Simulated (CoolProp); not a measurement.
1-butene at 293.15 K and 0.208 MPa is throttled through a valve to 0.0123 MPa with no heat exchange. Each further row changes one setting.

The numbers come from the reference Helmholtz-energy equation of state, Lemmon 2005 in CoolProp. It is a short technical equation, of lower accuracy than the large ones.

```tsv
case	temperature change (K)	final density (kg/m³)
as stated	-6.1	0.290
outlet pressure 0.00369 MPa	-6.4	0.0869
outlet pressure 0.016 MPa	-6.0	0.378
```
